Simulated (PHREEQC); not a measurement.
PHREEQC input (ion-association model with the Davies equation for every ion, phreeqc.dat):

```
SOLUTION 1
  temp 85
  units mmol/kgw
  pH 7 charge
  S(6) 4.4
  Mn(2) 4.4
END
```

Output (species under 1e-12 mol/kgw left out):

```
Initial solution 1.

-----------------------------Solution composition------------------------------

	Elements           Molality       Moles

	Mn(2)             4.400e-03   4.400e-03
	S(6)              4.400e-03   4.400e-03

----------------------------Description of solution----------------------------

                                       pH  =   5.891      Charge balance
                                       pe  =   4.000
    Specific Conductance (µS/cm,  85°C)  = 1749
                        Density (g/cm³)  =   0.96926
                               Volume (L)  =   1.03241
                        Activity of water  =   1.000
                 Ionic strength (mol/kgw)  =   1.177e-02
                       Mass of water (kg)  =   1.000e+00
                 Total alkalinity (eq/kg)  =   1.900e-17
                       Temperature (°C)  =  85.00
                  Electrical balance (eq)  =   2.611e-16
 Percent error, 100*(Cat-|An|)/(Cat+|An|)  =   0.00
                               Iterations  =   5
                                  Total H  = 1.110124e+02
                                  Total O  = 5.552382e+01

----------------------------Distribution of species----------------------------

                                               Log       Log       Log    mole V
   Species          Molality    Activity  Molality  Activity     Gamma  cm³/mol

   H+              1.457e-06   1.285e-06    -5.837    -5.891    -0.055      0.00
   OH-             2.826e-07   2.492e-07    -6.549    -6.603    -0.055     -4.78
   H2O             5.551e+01   9.999e-01     1.744    -0.000     0.000     18.60
Mn(2)         4.400e-03
   Mn+2            2.941e-03   1.780e-03    -2.532    -2.750    -0.218    -20.80
   MnSO4           1.457e-03   1.461e-03    -2.837    -2.835     0.001      8.27
   MnOH+           2.367e-06   2.088e-06    -5.626    -5.680    -0.055     (0)
S(6)          4.400e-03
   SO4-2           2.942e-03   1.780e-03    -2.531    -2.750    -0.218     15.03
   MnSO4           1.457e-03   1.461e-03    -2.837    -2.835     0.001      8.27
   HSO4-           1.193e-06   1.052e-06    -5.923    -5.978    -0.055     41.30

------------------------------Saturation indices-------------------------------

  Phase               SI** log IAP   log K(358 K,   1 atm)

  H2(g)           -20.03    -23.15   -3.12  H2
  H2O(g)           -0.25     -0.00    0.25  H2O
  Hausmannite      -1.79     46.88   48.67  Mn3O4
  Manganite        -6.42     18.92   25.34  MnOOH
  O2(g)           -26.85    -29.96   -3.11  O2
  Pyrochroite      -6.17      9.03   15.20  Mn(OH)2
  Pyrolusite       -4.57     28.81   33.38  MnO2:H2O

**For a gas, SI = log10(fugacity). Fugacity = pressure * phi / 1 atm.
  For ideal gases, phi = 1.
```

This is a speciation only: nothing precipitates in the calculation. Constants without temperature data keep their 25 °C values here. Rows of some solids may be left out of the saturation table. The pe isn't typed and stays at its default of 4, so the indices of metals, sulfur and redox gases mean little. Solids whose constants lack an enthalpy keep their 25 °C log K in the table.
